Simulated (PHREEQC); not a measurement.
PHREEQC input (ion-association model, wateq4f.dat):

```
SOLUTION_MASTER_SPECIES
  Tma  Tma+  0  Tma  74.145  # tetramethylammonium, taken as a free cation
SOLUTION_SPECIES
  Tma+ = Tma+
    -log_k 0
    -gamma 4.0 0
SOLUTION 1
  temp 25
  units mmol/kgw
  pH 7 charge
  K 1.8
  Cl 0.17
  Tma 0.17
END
```

Output (species under 1e-10 mol/kgw left out):

```
Initial solution 1.

-----------------------------Solution composition------------------------------

	Elements           Molality       Moles

	Cl                1.700e-04   1.700e-04
	K                 1.800e-03   1.800e-03
	Tma               1.700e-04   1.700e-04

----------------------------Description of solution----------------------------

                                       pH  =  11.233      Charge balance
                                       pe  =   4.000
                        Activity of water  =   1.000
                 Ionic strength (mol/kgw)  =   1.970e-03
                       Mass of water (kg)  =   1.000e+00
                 Total alkalinity (eq/kg)  =   1.800e-03
                       Temperature (°C)  =  25.00
                  Electrical balance (eq)  =  -2.640e-12
 Percent error, 100*(Cat-|An|)/(Cat+|An|)  =  -0.00
                               Iterations  =   8
                                  Total H  = 1.110142e+02
                                  Total O  = 5.550802e+01

----------------------------Distribution of species----------------------------

                                               Log       Log       Log    mole V
   Species          Molality    Activity  Molality  Activity     Gamma  cm³/mol

   OH-             1.800e-03   1.713e-03    -2.745    -2.766    -0.022     (0)
   H2O             5.551e+01   9.999e-01     1.744    -0.000     0.000     18.07
Cl            1.700e-04
   Cl-             1.700e-04   1.618e-04    -3.770    -3.791    -0.022     (0)
K             1.800e-03
   K+              1.800e-03   1.713e-03    -2.745    -2.766    -0.022     (0)
Tma           1.700e-04
   Tma+            1.700e-04   1.618e-04    -3.770    -3.791    -0.021     (0)

------------------------------Saturation indices-------------------------------

  Phase               SI** log IAP   log K(298 K,   1 atm)

  H2(g)           -30.47    -33.62   -3.15  H2
  H2O(g)           -1.51     -0.00    1.51  H2O
  O2(g)           -22.25    -25.15   -2.89  O2

**For a gas, SI = log10(fugacity). Fugacity = pressure * phi / 1 atm.
  For ideal gases, phi = 1.
```

Precipitation was switched off in this run. (CH3)4N+ isn't in the database: it is added as a free cation with an ion size of 4 Å. Rows of some solids may be left out of the saturation table. The pe isn't typed and stays at its default of 4, so the indices of metals, sulfur and redox gases mean little.
